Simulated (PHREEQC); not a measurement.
Make-up at 25 °C: 12 mmol/kgw K2CO3 and 190 mmol/kgw K2SO4. Closed to the air; pH follows from the charge balance.

The numbers come from PHREEQC with the ion-association model, wateq4f.dat.

Each row changes one thing in this solution. This is a speciation only: nothing precipitates in the calculation.

| case | pH | ionic strength (mol/kgw) | K+ (mol/kgw) | CO3-2 (mol/kgw) | HCO3- (mol/kgw) | CO2 (mol/kgw) |
|---|---|---|---|---|---|---|
| as made | 10.85 | 0.484 | 0.344 | 0.0109 | 0.00110 | 2.20e-8 |
| 0.0048 mol/kgw CsI added | 10.85 | 0.489 | 0.344 | 0.0109 | 0.00110 | 2.20e-8 |
| temperature from 25 to 50 °C | 10.38 | 0.455 | 0.330 | 0.00999 | 0.00201 | 1.01e-7 |
| K2SO4 from 0.19 to 0.038 mol/kgw | 10.95 | … | … | 0.0108 | 0.00119 | 2.28e-8 |
| diluted 5-fold with water | … | 0.109 | … | 0.00189 | 0.000507 | 2.28e-8 |
| K2SO4 left out | … | 0.0347 | 0.0240 | 0.0107 | 0.00129 | 2.27e-8 |

### Question
What belongs in the gaps?

### Answer

- K2SO4 from 0.19 to 0.038 mol/kgw, ionic strength (mol/kgw): 0.136
- K2SO4 from 0.19 to 0.038 mol/kgw, K+ (mol/kgw): 0.0933
- diluted 5-fold with water, pH: 10.58
- diluted 5-fold with water, K+ (mol/kgw): 0.0749
- K2SO4 left out, pH: 11.03

Complexes and solids missing from the database can't appear. Away from 25 °C the constants follow the database's enthalpies or fits; those with neither stay at their 25 °C values.
